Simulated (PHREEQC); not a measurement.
A solution holds 0.0032 mol NaOH and 0.00079 mol Na2SiO3 per kg of water, at 27 °C. Closed to the air; pH follows from the charge balance.

The numbers come from PHREEQC with the ion-association model, phreeqc.dat.

Give the saturation index SI = log(IAP/K) of Chalcedony (SiO2), SiO2(a) (SiO2), Quartz (SiO2), before anything precipitates. Which could form?

Chalcedony -1.32; SiO2(a) -2.15; Quartz -0.90. All of them are undersaturated. (pH 11.50.)

A positive SI says that a solid can form, not how fast.
